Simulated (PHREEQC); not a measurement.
**Alkaline etch or developer: speciation**

Consider water at 25 °C with 0.0053 mol/kgw KOH, 0.00031 mol/kgw CO2 and 0.0005 mol/kgw K3PO4. Closed to the air; pH follows from the charge balance.

Model: ion-association model, phreeqc.dat, run in PHREEQC.

Each row changes one thing in this solution. Precipitation was switched off in this run.

```json
[
 {"case": "as made", "pH": "11.66", "ionic strength (mol/kgw)": "0.00784", "HCO3- (mol/kgw)": "1.07e-5", "CO2 (mol/kgw)": "4.82e-11"},
 {"case": "temperature from 25 to 15 °C", "pH": "12.00", "ionic strength (mol/kgw)": "0.00797", "HCO3- (mol/kgw)": "6.21e-6", "CO2 (mol/kgw)": "1.48e-11"},
 {"case": "K3PO4 left out", "pH": "11.63", "ionic strength (mol/kgw)": "0.00560", "HCO3- (mol/kgw)": "1.18e-5", "CO2 (mol/kgw)": "5.73e-11"},
 {"case": "K3PO4 from 0.0005 to 5e-05 mol/kgw", "pH": "11.63", "ionic strength (mol/kgw)": "0.00582", "HCO3- (mol/kgw)": "1.17e-5", "CO2 (mol/kgw)": "5.62e-11"},
 {"case": "0.00021 mol/kgw KHF2 added", "pH": "11.64", "ionic strength (mol/kgw)": "0.00804", "HCO3- (mol/kgw)": "1.11e-5", "CO2 (mol/kgw)": "5.22e-11"},
 {"case": "K3PO4 from 0.0005 to 0.00025 mol/kgw", "pH": "11.64", "ionic strength (mol/kgw)": "0.00671", "HCO3- (mol/kgw)": "1.12e-5", "CO2 (mol/kgw)": "5.24e-11"},
 {"case": "temperature from 25 to 55 °C", "pH": "10.81", "ionic strength (mol/kgw)": "0.00763", "HCO3- (mol/kgw)": "4.47e-5", "CO2 (mol/kgw)": "1.22e-9"},
 {"case": "diluted 2-fold with water", "pH": "11.38", "ionic strength (mol/kgw)": "0.00386", "HCO3- (mol/kgw)": "1.07e-5", "CO2 (mol/kgw)": "9.46e-11"},
 {"case": "0.01 mol/kgw HF added", "pH": "3.45", "ionic strength (mol/kgw)": "0.00718", "HCO3- (mol/kgw)": "4.24e-7", "CO2 (mol/kgw)": "0.000310"}
]
```

Constants without temperature data keep their 25 °C values here.
